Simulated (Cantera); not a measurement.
Source: NASA polynomial tables (part measured, part estimated), evaluated in Cantera. Values are per mole of reaction as written; species without (g) are pure solids or liquids, kept so even where they would boil at 1 bar. TiN, TiC: taken at fixed stoichiometry.

N2(g) + 2 TiC = 2 TiN + 2 C

| T (K) | ΔH° (kJ) | ΔS° (J/K) | ΔG° (kJ) | log10 K |
|---|---|---|---|---|
| 1148 | ? | ? | ? | ? |
| 1173 | -300.6 | -160.7 | -112.1 | 4.99 |
| 1198 | ? | ? | ? | ? |
| 1223 | -299.8 | -160.1 | -104.1 | 4.44 |
| 1248 | -299.5 | -159.8 | -100.1 | 4.19 |
| 1273 | -299.1 | -159.5 | -96.1 | 3.94 |
| 1298 | -298.7 | -159.2 | -92.1 | 3.71 |
| 1323 | -298.4 | -158.9 | -88.1 | 3.48 |
| 1348 | -298.0 | -158.6 | -84.2 | 3.26 |

Q: What belongs in the gaps?

A: 
- 1148, ΔH° (kJ): -300.9
- 1148, ΔS° (J/K): -161.0
- 1148, ΔG° (kJ): -116.1
- 1148, log10 K: 5.28
- 1198, ΔH° (kJ): -300.2
- 1198, ΔS° (J/K): -160.4
- 1198, ΔG° (kJ): -108.1
- 1198, log10 K: 4.71
